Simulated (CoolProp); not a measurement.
A simple Rankine cycle with acetone: condensing at 318.15 K, boiler at 2.49 MPa, turbine inlet 471.9 K, turbine efficiency 0.7, pump efficiency 0.6, no recuperator. Each further row changes one setting.

The numbers come from the reference Helmholtz-energy equation of state, Lemmon 2006 in CoolProp. It is a short technical equation, of lower accuracy than the large ones.

```tsv
case	thermal efficiency (%)	net work (kJ/kg)	heat in (kJ/kg)	turbine exit temperature (K)	volume ratio over the turbine
as stated	16.8	112	663	343.8	40.2
turbine inlet 491.9 K	17.3	124	719	372.0	37.6
condensing temperature 310.15 K	17.7	121	681	336.5	53.7
boiler pressure 1.74 MPa	16.1	113	703	368.9	25.1
turbine efficiency 0.6	14.3	94.9	663	354.8	41.7
```
